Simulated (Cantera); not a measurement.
A closed system holds: 1 mol CF₄, 0.16 mol Si, held at 1273 K and 12.0 mbar.

Method: chemical equilibrium by Gibbs-energy minimisation in Cantera with the NASA 1993 tables (ideal gas, pure condensed phases). Candidate condensed phases: C, Si, SiC; 23 gas species. Gases not in the tables: C₂F₆ and larger saturated fluorocarbons. The numbers say what is thermodynamically allowed, not how fast it happens.

Base state: CF₄ 0.840, SiF₄ 0.160 (mole fractions); condensed: C(graphite).

What changes in the equilibrium state with this change: CF₄ replaced by CHF₃?


```csv
species,before,after
HF,0,0.667
CF₄,0.840,0.227
SiF₄,0.160,0.107
"C(graphite), mol",0.160,0.660
```
Further candidate phases: C₆H₆, C₇H₈, C₈H₁₈.
